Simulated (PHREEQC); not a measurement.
Part of a PHREEQC output (ion-association model, wateq4f.dat) (species under 1e-09 mol/kgw left out):

```
Initial solution 1.

-----------------------------Solution composition------------------------------

	Elements           Molality       Moles

	Cl                1.600e-03   1.600e-03
	K                 7.400e-03   7.400e-03
	Na                1.860e-02   1.860e-02
	P                 2.070e-02   2.070e-02

----------------------------Description of solution----------------------------

                                       pH  =   6.282      Charge balance
                                       pe  =   4.000
                        Activity of water  =   0.999
                 Ionic strength (mol/kgw)  =   2.951e-02
                       Mass of water (kg)  =   1.000e+00
                 Total alkalinity (eq/kg)  =   3.700e-03
                       Temperature (°C)  =  42.00
                  Electrical balance (eq)  =  -6.901e-15
 Percent error, 100*(Cat-|An|)/(Cat+|An|)  =  -0.00
                               Iterations  =   7
                                  Total H  = 1.110501e+02
                                  Total O  = 5.558902e+01

----------------------------Distribution of species----------------------------

                                               Log       Log       Log    mole V
   Species          Molality    Activity  Molality  Activity     Gamma  cm³/mol

   H+              5.990e-07   5.220e-07    -6.223    -6.282    -0.060      0.00
   OH-             7.414e-08   6.233e-08    -7.130    -7.205    -0.075     (0)
   H2O             5.551e+01   9.992e-01     1.744    -0.000     0.000     18.17
Cl            1.600e-03
   Cl-             1.600e-03   1.346e-03    -2.796    -2.871    -0.075     (0)
K             7.400e-03
   K+              7.373e-03   6.205e-03    -2.132    -2.207    -0.075     (0)
   KHPO4-          2.677e-05   2.283e-05    -4.572    -4.642    -0.069     (0)
Na            1.860e-02
   Na+             1.853e-02   1.572e-02    -1.732    -1.803    -0.071     (0)
   NaHPO4-         6.782e-05   5.784e-05    -4.169    -4.238    -0.069     (0)
P             2.070e-02
   H2PO4-          1.700e-02   1.450e-02    -1.770    -1.839    -0.069     (0)
   HPO4-2          3.607e-03   1.887e-03    -2.443    -2.724    -0.281     (0)
   NaHPO4-         6.782e-05   5.784e-05    -4.169    -4.238    -0.069     (0)
   KHPO4-          2.677e-05   2.283e-05    -4.572    -4.642    -0.069     (0)
   H3PO4           1.340e-06   1.349e-06    -5.873    -5.870     0.003     (0)
   PO4-3           9.659e-09   2.247e-09    -8.015    -8.648    -0.633     (0)

------------------------------Saturation indices-------------------------------

  Phase               SI** log IAP   log K(315 K,   1 atm)

  H2(g)           -20.56    -23.78   -3.22  H2
  H2O(g)           -1.09     -0.00    1.09  H2O
  Halite           -6.29     -4.67    1.62  NaCl
  O2(g)           -36.63    -39.62   -2.99  O2

**For a gas, SI = log10(fugacity). Fugacity = pressure * phi / 1 atm.
  For ideal gases, phi = 1.
```

What share of the P does its main species hold, and what mean charge does dissolved P carry?

H2PO4- holds 82 % of the P; over all its species the charge per P is -1.17.

Precipitation was switched off in this run. H3PO4, which wateq4f.dat lacks, is added to it with the constant of phreeqc.dat. At this temperature some constants are extrapolated from 25 °C, and those without enthalpy data are left unchanged. Rows of some solids may be left out of the saturation table. The pe isn't typed and stays at its default of 4, so the indices of metals, sulfur and redox gases mean little. Solids whose constants lack an enthalpy keep their 25 °C log K in the table.
